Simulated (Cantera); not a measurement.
A freely propagating, adiabatic, planar premixed flame of C2H6 : O2 : N2 = 1 : 4.49 : 16.9 (molar parts), unburnt at 598 K and 495 Torr; mixture-averaged transport, grid criteria slope 0.08 and curve 0.16, no radiation.

Cantera simulation using GRI-Mech 3.0 (53 species, 325 reactions); the numbers are that mechanism's predictions, not measurements. Burning velocities carry a grid error of a few per cent, more on coarse grids.

What does this change do: inlet temperature 598 to 325 K?


```tsv
quantity	before	after
laminar burning velocity	124 cm/s	38.9 cm/s
thermal thickness	0.468 mm	0.622 mm
peak x(CO)	0.0494	0.0415
peak x(CH2CO)	0.000795	0.000609
peak x(HCN)	9.92e-7	5.08e-7
peak x(OH)	0.00925	0.00641
```

What does this change do: inlet temperature 598 to 475 K?


```csv
quantity,before,after
laminar burning velocity,124 cm/s,77.4 cm/s
thermal thickness,0.468 mm,0.526 mm
peak x(CO),0.0494,0.0460
peak x(CH2CO),0.000795,0.000702
peak x(HCN),9.92e-7,7.38e-7
peak x(OH),0.00925,0.00790
```
